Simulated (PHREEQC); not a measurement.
Buffer (model solution)

Consider water at 25 °C with 0.012 mol/kgw NaHCO3, 0.002 mol/kgw K2HPO4 and 0.89 mol/kgw KCl. Closed to the air; pH follows from the charge balance.

Equilibrium calculation in PHREEQC: ion-association model, phreeqc.dat.

* **pH**: 8.01
* **ionic strength**: 0.907 mol/kgw
* **activity of water**: 0.969
* **density**: 1.038 g/cm³
* **total alkalinity**: 14.0 meq/kg

| species | molality | activity | log γ |
|---|---|---|---|
| K+ | 0.894 | 0.541 | -0.218 |
| Cl- | 0.890 | 0.546 | -0.212 |
| Na+ | 0.0120 | 0.00868 | -0.139 |
| HCO3- | 0.0116 | 0.00767 | -0.181 |
| HPO4-2 | 0.00151 | 0.000264 | -0.758 |
| KHPO4- | 0.000421 | 0.000278 | -0.181 |
| CO3-2 | 0.000194 | 3.67e-5 | -0.722 |
| CO2 | 0.000141 | 0.000174 | 0.091 |

Precipitation was switched off in this run. Ionic strength above about 0.7 mol/kgw puts this run outside the model's range.
